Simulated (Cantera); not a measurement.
A perfectly stirred reactor is fed with C₂H₆ : O₂ : N₂ = 1 : 3.5 : 13.2 (molar parts), at 5.70 bar; it is adiabatic with a 423 K inlet, and is followed from long to short residence time, starting on the burning branch (τ in s: 0.1, 0.039, 0.015, 0.0059, 0.0023, 0.0009, 0.00035, 0.00014, 5.3e-05, 2.1e-05, 8e-06).

Model: GRI-Mech 3.0 (53 species, 325 reactions), integrated in Cantera.

**Question.** Predict: blow-out, bracketed by the residence times tried; x(C₂H₆) at τ = 0.100 s; x(O₂) at τ = 0.100 s; x(NO) at τ = 0.100 s; x(H) at τ = 0.100 s; x(CO) at τ = 0.100 s; x(C₂H₆) at τ = 0.900 ms; x(O₂) at τ = 0.900 ms; x(NO) at τ = 0.900 ms; x(H) at τ = 0.900 ms; x(CO) at τ = 0.900 ms.

**Answer.** 
- blow-out, bracketed by the residence times tried: burning at 21.0 µs, out at 8.00 µs
- x(C₂H₆) at τ = 0.100 s: 4.60e-8
- x(O₂) at τ = 0.100 s: 0.00490
- x(NO) at τ = 0.100 s: 0.00206
- x(H) at τ = 0.100 s: 0.000313
- x(CO) at τ = 0.100 s: 0.0105
- x(C₂H₆) at τ = 0.900 ms: 4.46e-6
- x(O₂) at τ = 0.900 ms: 0.0105
- x(NO) at τ = 0.900 ms: 0.000453
- x(H) at τ = 0.900 ms: 0.00113
- x(CO) at τ = 0.900 ms: 0.0185
